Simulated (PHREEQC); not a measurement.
0.022 g of hydrous ferric oxide (600 m²/g; 0.2 weak and 0.005 strong sites per Fe, Dzombak-Morel constants, diffuse double layer) in 1 kg of water with 0.1 mol/kgw of an inert sodium salt and 1.2e-06 mol/kgw NaF, 0.00016 mol/kgw MgCl2 and 8.1e-05 mol/kgw CuSO4, at 25 °C; the pH is set by adding NaOH or the inert anion's acid. Oxygen is held at 0.21 atm. No CO2 enters from the air. Nothing may precipitate in this run.

Base run: PHREEQC, ion-association model, wateq4f.dat. Each further column changes one thing. The table gives Cu sorbed (%).

```json
[
 {"pH": "3", "base": "0.0", "no electrostatic term (-no_edl)": "0.0", "background salt from 0.1 to 0.01 mol/kgw": "0.0", "oxide from 0.022 to 0.11 g/kgw": "0.0", "2.6e-05 mol/kgw Na2SO4 added": "0.0"},
 {"pH": "3.67", "base": "0.0", "no electrostatic term (-no_edl)": "0.1", "background salt from 0.1 to 0.01 mol/kgw": "0.1", "oxide from 0.022 to 0.11 g/kgw": "0.2", "2.6e-05 mol/kgw Na2SO4 added": "0.0"},
 {"pH": "4.33", "base": "0.7", "no electrostatic term (-no_edl)": "0.7", "background salt from 0.1 to 0.01 mol/kgw": "0.9", "oxide from 0.022 to 0.11 g/kgw": "3.2", "2.6e-05 mol/kgw Na2SO4 added": "0.7"},
 {"pH": "5", "base": "3.7", "no electrostatic term (-no_edl)": "5.0", "background salt from 0.1 to 0.01 mol/kgw": "4.5", "oxide from 0.022 to 0.11 g/kgw": "16.7", "2.6e-05 mol/kgw Na2SO4 added": "3.7"},
 {"pH": "5.67", "base": "19.8", "no electrostatic term (-no_edl)": "31.4", "background salt from 0.1 to 0.01 mol/kgw": "22.1", "oxide from 0.022 to 0.11 g/kgw": "62.4", "2.6e-05 mol/kgw Na2SO4 added": "20.0"},
 {"pH": "6.33", "base": "37.9", "no electrostatic term (-no_edl)": "57.5", "background salt from 0.1 to 0.01 mol/kgw": "36.3", "oxide from 0.022 to 0.11 g/kgw": "93.0", "2.6e-05 mol/kgw Na2SO4 added": "38.1"},
 {"pH": "7", "base": "42.9", "no electrostatic term (-no_edl)": "61.9", "background salt from 0.1 to 0.01 mol/kgw": "38.6", "oxide from 0.022 to 0.11 g/kgw": "98.4", "2.6e-05 mol/kgw Na2SO4 added": "43.1"},
 {"pH": "7.67", "base": "37.9", "no electrostatic term (-no_edl)": "61.8", "background salt from 0.1 to 0.01 mol/kgw": "33.3", "oxide from 0.022 to 0.11 g/kgw": "98.3", "2.6e-05 mol/kgw Na2SO4 added": "38.1"},
 {"pH": "8.33", "base": "32.4", "no electrostatic term (-no_edl)": "59.3", "background salt from 0.1 to 0.01 mol/kgw": "29.2", "oxide from 0.022 to 0.11 g/kgw": "96.5", "2.6e-05 mol/kgw Na2SO4 added": "32.4"},
 {"pH": "9", "base": "26.4", "no electrostatic term (-no_edl)": "44.4", "background salt from 0.1 to 0.01 mol/kgw": "23.8", "oxide from 0.022 to 0.11 g/kgw": "85.9", "2.6e-05 mol/kgw Na2SO4 added": "26.4"},
 {"pH": "9.67", "base": "10.3", "no electrostatic term (-no_edl)": "12.8", "background salt from 0.1 to 0.01 mol/kgw": "7.7", "oxide from 0.022 to 0.11 g/kgw": "49.2", "2.6e-05 mol/kgw Na2SO4 added": "10.3"},
 {"pH": "10.33", "base": "2.0", "no electrostatic term (-no_edl)": "2.1", "background salt from 0.1 to 0.01 mol/kgw": "1.6", "oxide from 0.022 to 0.11 g/kgw": "14.8", "2.6e-05 mol/kgw Na2SO4 added": "2.0"},
 {"pH": "11", "base": "0.4", "no electrostatic term (-no_edl)": "0.4", "background salt from 0.1 to 0.01 mol/kgw": "0.3", "oxide from 0.022 to 0.11 g/kgw": "4.0", "2.6e-05 mol/kgw Na2SO4 added": "0.4"}
]
```

In at least one series the solution becomes supersaturated in solids that the run did not let form, among them Brucite, Cu(OH)2, Brochantite, Atacamite. The database's constant for dissolved Cu(OH)2 is higher than later reviews accept. The oxide is taken as insoluble; below pH 4 it would dissolve.
